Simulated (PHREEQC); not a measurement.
Predominance of Cu at 40 °C: total Cu 0.001 mol/kgw, C(4) 0.0051, in an inert sodium salt; pH is set by adding NaOH or an inert acid, and the ionic strength runs from 0.019 to 0.90 mol/kgw over the map. No CO2 enters from the air. The second axis is log10 of total S(6) in mol/kgw; Cu is present as Cu(2), under 0.21 atm of O2. The run lets Tenorite, Malachite, Brochantite, Antlerite, Chalcanthite precipitate or redissolve, and no other solid.  Each point names the form that holds most of the Cu.

Computed with PHREEQC (ion-association model, wateq4f.dat).

```
log total S(6) | pH from 4 to 13 in steps of 0.56
  -0.9 | 3  3  3  2  2  2  1  1  1  1  1  1  1  1  1  1  1
 -1.23 | 3  3  3  2  2  2  1  1  1  1  1  1  1  1  1  1  1
 -1.57 | 3  3  3  2  2  2  1  1  1  1  1  1  1  1  1  1  1
  -1.9 | 3  3  3  2  2  2  1  1  1  1  1  1  1  1  1  1  1
 -2.23 | 3  3  2  2  2  2  1  1  1  1  1  1  1  1  1  1  1
 -2.57 | 3  3  2  2  2  2  1  1  1  1  1  1  1  1  1  1  1
  -2.9 | 3  3  2  2  2  2  1  1  1  1  1  1  1  1  1  1  1
 -3.23 | 3  3  2  2  2  2  1  1  1  1  1  1  1  1  1  1  1
 -3.57 | 3  3  2  2  2  2  1  1  1  1  1  1  1  1  1  1  1
  -3.9 | 3  3  2  2  2  2  1  1  1  1  1  1  1  1  1  1  1
 -4.23 | 3  3  2  2  2  2  1  1  1  1  1  1  1  1  1  1  1
 -4.57 | 3  3  2  2  2  2  1  1  1  1  1  1  1  1  1  1  1
  -4.9 | 3  3  2  2  2  2  1  1  1  1  1  1  1  1  1  1  1
```

Key: 1 = Tenorite (solid), 2 = Malachite (solid), 3 = Cu+2.

Phases and species missing from the database can't appear, and slow reactions may keep a real system off this map. At this temperature some constants are extrapolated from 25 °C, and those without enthalpy data are left unchanged.
